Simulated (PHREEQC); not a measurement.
Part of a PHREEQC output (ion-association model, phreeqc.dat) (species under 1e-09 mol/kgw left out):

```
Initial solution 1.

-----------------------------Solution composition------------------------------

	Elements           Molality       Moles

	C(4)              3.900e-04   3.900e-04
	K                 7.800e-04   7.800e-04
	N(-3)             7.500e-03   7.500e-03
	Na                8.400e-05   8.400e-05
	Si                4.200e-05   4.200e-05

----------------------------Description of solution----------------------------

                                       pH  =  10.643      Charge balance
                                       pe  =   4.000
    Specific Conductance (µS/cm,  25°C)  = 212
                        Density (g/cm³)  =   0.99705
                               Volume (L)  =   1.00315
                        Activity of water  =   1.000
                 Ionic strength (mol/kgw)  =   1.437e-03
                       Mass of water (kg)  =   1.000e+00
                 Total alkalinity (eq/kg)  =   8.364e-03
                       Total CO2 (mol/kg)  =   3.900e-04
                       Temperature (°C)  =  25.00
                  Electrical balance (eq)  =  -2.212e-17
 Percent error, 100*(Cat-|An|)/(Cat+|An|)  =  -0.00
                               Iterations  =   8
                                  Total H  = 1.110359e+02
                                  Total O  = 5.550802e+01

----------------------------Distribution of species----------------------------

                                               Log       Log       Log    mole V
   Species          Molality    Activity  Molality  Activity     Gamma  cm³/mol

   OH-             4.643e-04   4.449e-04    -3.333    -3.352    -0.019     -4.10
   H2O             5.551e+01   9.998e-01     1.744    -0.000     0.000     18.07
C(4)          3.900e-04
   CO3-2           2.728e-04   2.309e-04    -3.564    -3.637    -0.072     -5.25
   HCO3-           1.168e-04   1.120e-04    -3.933    -3.951    -0.018     24.69
   NaCO3-          3.597e-07   3.448e-07    -6.444    -6.462    -0.018     -1.02
   CO2             5.728e-09   5.730e-09    -8.242    -8.242     0.000     34.43
   NaHCO3          5.049e-09   5.051e-09    -8.297    -8.297     0.000      1.80
K             7.800e-04
   K+              7.800e-04   7.475e-04    -3.108    -3.126    -0.019      9.01
N(-3)         7.500e-03
   NH3             7.200e-03   7.202e-03    -2.143    -2.143     0.000     24.42
   NH4+            3.002e-04   2.875e-04    -3.523    -3.541    -0.019     17.97
Na            8.400e-05
   Na+             8.364e-05   8.019e-05    -4.078    -4.096    -0.018     -1.47
   NaCO3-          3.597e-07   3.448e-07    -6.444    -6.462    -0.018     -1.02
   NaHCO3          5.049e-09   5.051e-09    -8.297    -8.297     0.000      1.80
Si            4.200e-05
   H3SiO4-         3.648e-05   3.497e-05    -4.438    -4.456    -0.018     27.98
   H4SiO4          5.393e-06   5.395e-06    -5.268    -5.268     0.000     52.08
   H2SiO4-2        1.235e-07   1.046e-07    -6.908    -6.981    -0.072     (0)

------------------------------Saturation indices-------------------------------

  Phase               SI** log IAP   log K(298 K,   1 atm)

  Chalcedony       -1.72     -5.27   -3.55  SiO2
  CO2(g)           -6.77     -8.24   -1.47  CO2
  H2(g)           -29.34    -32.44   -3.10  H2
  H2O(g)           -1.50     -0.00    1.50  H2O
  NH3(g)           -3.94     -2.14    1.80  NH3
  O2(g)           -24.62    -27.51   -2.89  O2
  Quartz           -1.29     -5.27   -3.98  SiO2
  SiO2(a)          -2.56     -5.27   -2.71  SiO2

**For a gas, SI = log10(fugacity). Fugacity = pressure * phi / 1 atm.
  For ideal gases, phi = 1.
```

Question: What share of the C does its main species hold, and what mean charge does dissolved C carry?

Answer: CO3-2 holds 70 % of the C; over all its species the charge per C is -1.70.

Precipitation was switched off in this run. Rows of some solids may be left out of the saturation table. The pe isn't typed and stays at its default of 4, so the indices of metals, sulfur and redox gases mean little.
